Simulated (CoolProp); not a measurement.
Acetone at 344.27 K and 0.0474 MPa is throttled through a valve to 0.0275 MPa with no heat exchange. Each further row changes one setting.

Computed with CoolProp (reference Helmholtz-energy equation of state, Lemmon 2006). It is a short technical equation, of lower accuracy than the large ones.

```
case                         temperature change (K)  final density (kg/m³)
---------------------------  ----------------------  ---------------------
as stated                                      -1.3                  0.566
outlet pressure 0.00825 MPa                    -2.5                  0.169
outlet pressure 0.0358 MPa                     -0.7                  0.739
```
